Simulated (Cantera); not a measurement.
A closed system holds: 1 mol Ti, 0.11 mol O2, 2.4 mol N2, equilibrated at 1850 K and 0.473 Torr.

Equilibrium computed with Cantera from the NASA thermochemical tables; the gas is ideal and each condensed phase is pure. Candidate condensed phases: Ti, TiN, TiO, TiO2, Ti2O3, Ti3O5, Ti4O7; 12 gas species. Mutual solubility and eutectic melting of coexisting phases are not modelled. TiN: taken at fixed stoichiometry. The numbers say what is thermodynamically allowed, not how fast it happens.

**Question.** What is the equilibrium state?

**Answer.** 
- x(N2): 1.000
- x(TiO): 5.09e-5
- x(Ti): 1.72e-6
- x(TiO2): 1.72e-6
- n(TiN(s)): 0.853 mol
- n(Ti2O3(s)): 0.0733 mol
- gas amount: 1.973 mol
- log10 activity of Ti3O5(s) (absent): -0.43
- log10 activity of Ti4O7(s) (absent): -1.35
- log10 activity of Ti(β) (absent): -3.01
